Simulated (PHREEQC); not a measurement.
A solution holds 0.23 mol/kgw SrCl2, 0.0089 mol/kgw Na2SO4 and 0.37 mol/kgw NaCl, at 20 °C. Closed to the air; pH follows from the charge balance.

The numbers come from PHREEQC with the ion-association model, wateq4f.dat.

```tsv
quantity	before	after
pH	6.98	6.14
ionic strength (mol/kgw)	1.07	0.879
SO4-2 (mol/kgw)	0.00358	0.00452
NaSO4- (mol/kgw)	0.00112	0.00150
HSO4- (mol/kgw)	8.03e-9	7.47e-8
SI of Halite (NaCl)	-2.43	-2.48
SI of Mirabilite (Na2SO4:10H2O)	-3.13	-3.00
```

Q: Name the change that produced these shifts.
(A) SrCl2 replaced by MnCl2 at the same molality
(B) temperature from 20 to 35 °C
(C) NaCl from 0.37 to 0.555 mol/kgw
(D) NaCl replaced by LiCl at the same molality

A: A, SrCl2 replaced by MnCl2 at the same molality

This is a speciation only: nothing precipitates in the calculation. The ionic strength passes 0.7 mol/kgw, the rough limit of the ion-association models, in every such run. Some of these states are supersaturated (in Celestite, for instance).
